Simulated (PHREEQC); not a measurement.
Part of a PHREEQC output (ion-association model, wateq4f.dat) (species under 1e-09 mol/kgw left out):

```
Initial solution 1.

-----------------------------Solution composition------------------------------

	Elements           Molality       Moles

	Cs                1.200e-01   1.200e-01
	Si                1.700e-03   1.700e-03

----------------------------Description of solution----------------------------

                                       pH  =  12.944      Charge balance
                                       pe  =   4.000
                        Activity of water  =   0.996
                 Ionic strength (mol/kgw)  =   1.209e-01
                       Mass of water (kg)  =   1.000e+00
                 Total alkalinity (eq/kg)  =   1.200e-01
                       Temperature (°C)  =  25.00
                  Electrical balance (eq)  =  -6.314e-14
 Percent error, 100*(Cat-|An|)/(Cat+|An|)  =  -0.00
                               Iterations  =  11
                                  Total H  = 1.111340e+02
                                  Total O  = 5.563038e+01

----------------------------Distribution of species----------------------------

                                               Log       Log       Log    mole V
   Species          Molality    Activity  Molality  Activity     Gamma  cm³/mol

   OH-             1.174e-01   8.766e-02    -0.930    -1.057    -0.127     (0)
   H2O             5.551e+01   9.959e-01     1.744    -0.002     0.000     18.07
Cs            1.200e-01
   Cs+             1.200e-01   9.249e-02    -0.921    -1.034    -0.113     (0)
Si            1.700e-03
   H2SiO4-2        9.412e-04   3.427e-04    -3.026    -3.465    -0.439     (0)
   H3SiO4-         7.584e-04   5.730e-04    -3.120    -3.242    -0.122     (0)
   H4SiO4          4.298e-07   4.420e-07    -6.367    -6.355     0.012     (0)

------------------------------Saturation indices-------------------------------

  Phase               SI** log IAP   log K(298 K,   1 atm)

  Chalcedony       -2.80     -6.35   -3.55  SiO2
  Cristobalite     -2.76     -6.35   -3.59  SiO2
  H2(g)           -33.89    -37.04   -3.15  H2
  H2O(g)           -1.51     -0.00    1.51  H2O
  O2(g)           -15.41    -18.31   -2.89  O2
  Quartz           -2.37     -6.35   -3.98  SiO2
  Silicagel        -3.33     -6.35   -3.02  SiO2
  SiO2(a)          -3.64     -6.35   -2.71  SiO2

**For a gas, SI = log10(fugacity). Fugacity = pressure * phi / 1 atm.
  For ideal gases, phi = 1.
```

Q: What share of the Si does its main species hold, and what mean charge does dissolved Si carry?

A: H2SiO4-2 holds 55 % of the Si; over all its species the charge per Si is -1.55.

Precipitation was switched off in this run. Species that the database lacks are ignored. Rows of some solids may be left out of the saturation table. The pe isn't typed and stays at its default of 4, so the indices of metals, sulfur and redox gases mean little.
